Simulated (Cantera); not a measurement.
Charge: 1 mol CCl4, 0.011 mol CH4, held at 3025 K and 0.0100 bar.

Cantera equilibrium calculation (NASA polynomials, part measured and part estimated; ideal gas, pure solids and liquids). Candidate condensed phases: C, C6H6, C7H8, C8H18; 91 gas species. The tables' values for CCl are old estimates; treat these amounts as uncertain. Equilibrium is a limit: real reactors are often held back by kinetics, nucleation or transport.

Base state: Cl 0.937, C3 0.0406, H 0.00693, C 0.00642, C2 0.00415, HCl 0.00329, C5 0.000802, C4 0.000147 (mole fractions); condensed: C(graphite).

What changes in the equilibrium state with this change: CCl4 replaced by CHF3?


```tsv
species	before	after
F	0	0.536
HF	0	0.320
CF	0	0.0653
Cl	0.937	0
CF2	0	0.0154
H	0.00693	0.0112
C3	0.0406	0.0406
HCl	0.00329	0
Cl2	8.81e-5	0
CCl	7.35e-5	0
C2HF	0	1.54e-5
CF3	0	1.09e-5
C(graphite), mol	0.410	0.311
```
